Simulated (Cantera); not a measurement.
Reactions in the system Cl-H-N-Ti

Cantera with NASA thermochemical tables; ideal gases at 1 bar, condensed phases pure. Values are per mole of reaction as written; species without (g) are pure solids or liquids, kept so even where they would boil at 1 bar.

2 NH₄Cl + Ti = 2 NH₃(g) + 2 H(g) + TiCl₂

```csv
T (K),ΔH° (kJ),ΔS° (J/K),ΔG° (kJ),log10 K
300,457.7,481.5,313.3,-54.54
423,453.9,471.2,254.6,-31.44
498,444.1,449.6,220.2,-23.09
573,443.2,448.0,186.5,-17.00
648,441.5,445.2,153.0,-12.33
723,439.0,441.5,119.8,-8.65
```
